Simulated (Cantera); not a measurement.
Charge: 1 mol TiN, 0.56 mol H2O, held at 1275 °C and 1330 Pa.

Equilibrium computed with Cantera from the NASA thermochemical tables; the gas is ideal and each condensed phase is pure. Candidate condensed phases: H2O, Ti, TiN, TiO, TiO2, Ti2O3, Ti3O5, Ti4O7; 27 gas species. Mutual solubility and eutectic melting of coexisting phases are not modelled. TiN: taken at fixed stoichiometry. The numbers say what is thermodynamically allowed, not how fast it happens.

Base state: H2 0.750, N2 0.250, H2O 0.000267, H 0.000231 (mole fractions); condensed: TiN(s) + Ti2O3(s).

### Question
What changes in the equilibrium state with this change: temperature from 1275 °C to 1700 °C?

### Answer
```
species          before     after
-------------  --------  --------
H2                0.750     0.741
N2                0.250     0.249
H              0.000231    0.0101
TiO               <1e-9   2.41e-5
H2O            0.000267  0.000376
TiN(s), mol       0.627     0.627
Ti2O3(s), mol     0.187     0.187
```
